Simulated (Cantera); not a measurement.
**TEOS + N₂O + H₂ + H₂O (silicon oxide and oxynitride deposition)**

Input: 1 mol TEOS, a varied amount of N₂O, 8.5 mol H₂, 0.1 mol H₂O, at 39000 Pa.

Method: chemical equilibrium by Gibbs-energy minimisation in Cantera with the NASA 1993 tables (ideal gas, pure condensed phases). Candidate condensed phases: C, C₆H₆, C₇H₈, C₈H₁₈, H₂O, Si, SiC, SiO₂, Si₂N₂O, Si₃N₄; 151 gas species. The feed counts by its element totals alone. Mutual solubility and eutectic melting of coexisting phases are not modelled. The tables hold silica as quartz up to 1696 K and as liquid above; real silica turns to tridymite and cristobalite and melts near 1996 K. Gases not in the tables: Si(OH)₄. Rates play no part.

Problem. Map the stable condensed phases over T = 623, 723, 823, 923, 1023, 1123, 1223, 1323, 1423, 1523, 1623, 1723 K and n(N₂O) in mol = 0.42, 0.55, 0.73, 0.97, 1.3, 1.7, 2.2, 3, 3.9, 5.2, 6.8, 9, 12.

Solution. 
```
T in K \ n(N₂O) in mol
         0.42 0.55 0.73 0.97  1.3  1.7  2.2    3  3.9  5.2  6.8    9   12
   1723     A    A    A    A    A    A    A    B    B    C    D    D    D
   1623     E    E    B    B    B    B    B    B    B    C    D    D    D
   1523     F    F    B    B    B    B    B    B    B    C    D    D    D
   1423     G    G    G    F    F    F    F    G    G    G    D    D    D
   1323     G    G    G    G    G    G    G    G    G    G    D    D    D
   1223     G    G    G    G    G    G    G    G    G    G    D    D    D
   1123     G    G    G    G    G    G    G    G    G    G    D    D    D
   1023     G    G    G    G    G    G    G    G    G    G    D    D    D
    923     G    G    G    G    G    G    G    G    G    G    G    D    D
    823     G    G    G    G    G    G    G    G    G    G    G    G    G
    723     G    G    G    G    G    G    G    G    G    G    G    G    G
    623     G    G    G    G    G    G    G    G    G    G    G    G    G
```
A: C + SiC; B: C + Si₂N₂O; C: SiO₂ + Si₂N₂O; D: SiO₂; E: C + SiC + Si₂N₂O; F: C + SiO₂ + Si₂N₂O; G: C + SiO₂.
